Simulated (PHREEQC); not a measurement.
Part of a PHREEQC output (ion-association model, phreeqc.dat) (species under 1e-09 mol/kgw left out):

```
Initial solution 1.

-----------------------------Solution composition------------------------------

	Elements           Molality       Moles

	C(4)              1.600e-02   1.600e-02
	K                 1.600e-02   1.600e-02
	Na                2.200e-04   2.200e-04
	P                 1.100e-04   1.100e-04

----------------------------Description of solution----------------------------

                                       pH  =   8.354      Charge balance
                                       pe  =   4.000
    Specific Conductance (µS/cm,  12°C)  = 1267
                        Density (g/cm³)  =   1.00060
                               Volume (L)  =   1.00101
                        Activity of water  =   0.999
                 Ionic strength (mol/kgw)  =   1.649e-02
                       Mass of water (kg)  =   1.000e+00
                 Total alkalinity (eq/kg)  =   1.611e-02
                       Total CO2 (mol/kg)  =   1.600e-02
                       Temperature (°C)  =  12.00
                  Electrical balance (eq)  =   2.044e-15
 Percent error, 100*(Cat-|An|)/(Cat+|An|)  =   0.00
                               Iterations  =   7
                                  Total H  = 1.110282e+02
                                  Total O  = 5.555449e+01

----------------------------Distribution of species----------------------------

                                               Log       Log       Log    mole V
   Species          Molality    Activity  Molality  Activity     Gamma  cm³/mol

   OH-             9.011e-07   7.922e-07    -6.045    -6.101    -0.056     -4.75
   H+              4.926e-09   4.425e-09    -8.308    -8.354    -0.047      0.00
   H2O             5.551e+01   9.995e-01     1.744    -0.000     0.000     18.03
C(4)          1.600e-02
   HCO3-           1.565e-02   1.388e-02    -1.805    -1.858    -0.052     23.54
   CO3-2           1.747e-04   1.079e-04    -3.758    -3.967    -0.209     -6.61
   CO2             1.704e-04   1.710e-04    -3.769    -3.767     0.002     33.77
   NaHCO3          1.620e-06   1.626e-06    -5.791    -5.789     0.002      1.80
   NaCO3-          2.213e-07   1.953e-07    -6.655    -6.709    -0.054     -2.53
K             1.600e-02
   K+              1.600e-02   1.407e-02    -1.796    -1.852    -0.056      8.57
   KHPO4-          1.948e-06   1.727e-06    -5.710    -5.763    -0.052     39.30
Na            2.200e-04
   Na+             2.181e-04   1.929e-04    -3.661    -3.715    -0.053     -2.18
   NaHCO3          1.620e-06   1.626e-06    -5.791    -5.789     0.002      1.80
   NaCO3-          2.213e-07   1.953e-07    -6.655    -6.709    -0.054     -2.53
   NaHPO4-         2.670e-08   2.367e-08    -7.574    -7.626    -0.052     34.81
P             1.100e-04
   HPO4-2          1.026e-04   6.293e-05    -3.989    -4.201    -0.212      7.32
   H2PO4-          5.460e-06   4.840e-06    -5.263    -5.315    -0.052     33.58
   KHPO4-          1.948e-06   1.727e-06    -5.710    -5.763    -0.052     39.30
   NaHPO4-         2.670e-08   2.367e-08    -7.574    -7.626    -0.052     34.81
   PO4-3           1.525e-08   4.886e-09    -7.817    -8.311    -0.494    -21.49

------------------------------Saturation indices-------------------------------

  Phase               SI** log IAP   log K(285 K,   1 atm)

  CO2(g)           -2.47     -3.77   -1.30  CO2
  H2(g)           -24.74    -27.80   -3.06  H2
  H2O(g)           -1.85     -0.00    1.85  H2O
  O2(g)           -38.38    -41.17   -2.78  O2

**For a gas, SI = log10(fugacity). Fugacity = pressure * phi / 1 atm.
  For ideal gases, phi = 1.
```

Question: What share of the P does its main species hold, and what mean charge does dissolved P carry?

Answer: HPO4-2 holds 93 % of the P; over all its species the charge per P is -1.93.

No solid was allowed to form. Complexes and solids missing from the database can't appear. Away from 25 °C the constants follow the database's enthalpies or fits; those with neither stay at their 25 °C values. Rows of some solids may be left out of the saturation table. The pe isn't typed and stays at its default of 4, so the indices of metals, sulfur and redox gases mean little. Solids whose constants lack an enthalpy keep their 25 °C log K in the table.
